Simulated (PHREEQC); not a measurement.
PHREEQC input (Pitzer model, pitzer.dat):

```
SOLUTION 1
  temp 20
  units mol/kgw
  pH 7 charge
  Cl 1.08
  Sr 0.54
END
```

Output (species under 1e-10 mol/kgw left out):

```
Initial solution 1.

-----------------------------Solution composition------------------------------

	Elements           Molality       Moles

	Cl                1.080e+00   1.080e+00
	Sr                5.400e-01   5.400e-01

----------------------------Description of solution----------------------------

                                       pH  =   6.816      Charge balance
                                       pe  =   4.000
    Specific Conductance (µS/cm,  20°C)  = 59759
                        Density (g/cm³)  =   1.07090
                               Volume (L)  =   1.01373
                        Activity of water  =   0.974
                 Ionic strength (mol/kgw)  =   1.620e+00
                       Mass of water (kg)  =   1.000e+00
                 Total alkalinity (eq/kg)  =   6.618e-15
                       Temperature (°C)  =  20.00
                  Electrical balance (eq)  =   1.217e-10
 Percent error, 100*(Cat-|An|)/(Cat+|An|)  =   0.00
                               Iterations  =   5
                         Gamma iterations  =   3
                      Osmotic coefficient  =   0.90483
                         Density of water  =   0.99820
                                  Total H  = 1.110124e+02
                                  Total O  = 5.550622e+01

----------------------------Distribution of species----------------------------

                                                    MacInnes  MacInnes
                                MacInnes       Log       Log       Log    mole V
   Species          Molality    Activity  Molality  Activity     Gamma  cm³/mol

   OH-             1.698e-07   4.362e-08    -6.770    -7.360    -0.590     -1.45
   H+              1.698e-07   1.528e-07    -6.770    -6.816    -0.046      0.00
   H2O             5.551e+01   9.739e-01     1.744    -0.011     0.000     18.05
Cl            1.080e+00
   Cl-             1.080e+00   6.236e-01     0.033    -0.205    -0.239     18.99
Sr            5.400e-01
   Sr+2            5.400e-01   1.355e-01    -0.268    -0.868    -0.600    -15.89

------------------------------Saturation indices-------------------------------

  Phase               SI** log IAP   log K(293 K,   1 atm)

  H2O(g)           -1.65     -0.01    1.63  H2O

**For a gas, SI = log10(fugacity). Fugacity = pressure * phi / 1 atm.
  For ideal gases, phi = 1.
```

No solid was allowed to form. Rows of some solids may be left out of the saturation table. The pe isn't typed and stays at its default of 4, so the indices of metals, sulfur and redox gases mean little.
